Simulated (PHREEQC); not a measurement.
Ca(OH)2 is added in steps, without added water, to 1 kg of water holding 80 mmol/kgw KH2PO4, 12 mmol/kgw NaOH and 0.78 mmol/kgw H3AsO4, at 25 °C. O2 is buffered at 0.21 atm. No CO2 enters from the air. The run lets Portlandite, Hydroxyapatite, Ca3(AsO4)2:4w precipitate or redissolve, and no other solid.

Base run: PHREEQC, ion-association model, wateq4f.dat. Each further column changes one thing. The table gives Ca in solution (mol/kgw).

```tsv
Ca(OH)2 added (mol)	base	Davies equation for every ion	Debye-Hückel limiting law	all activity coefficients set to 1	metal-ligand complexes left out
0	0	0	0	0	0
0.006333	0.000338	0.000344	0.000684	0.000164	0.000119
0.01267	0.000243	0.000248	0.000492	0.000126	8.03e-5
0.019	0.000181	0.000184	0.000363	9.90e-5	5.65e-5
0.02217	0.000157	0.000159	0.000314	8.80e-5	4.77e-5
0.0285	0.000118	0.000119	0.000234	6.92e-5	3.42e-5
0.03483	8.71e-5	8.81e-5	0.000172	5.33e-5	2.41e-5
0.04117	6.17e-5	6.23e-5	0.000121	3.93e-5	1.63e-5
0.0475	3.96e-5	3.99e-5	7.62e-5	2.65e-5	9.92e-6
0.05383	1.89e-5	1.91e-5	3.48e-5	1.39e-5	4.24e-6
0.057	8.19e-6	8.25e-6	1.27e-5	7.41e-6	1.29e-6
0.06333	9.04e-6	9.14e-6	7.16e-6	1.30e-5	1.62e-8
0.06967	9.77e-6	9.90e-6	7.56e-6	1.43e-5	8.94e-9
0.076	9.71e-6	9.85e-6	7.31e-6	1.45e-5	6.55e-9
```

H3PO4, which wateq4f.dat lacks, is added to it with the constant of phreeqc.dat. The database has no arsenate complexes of Ca.
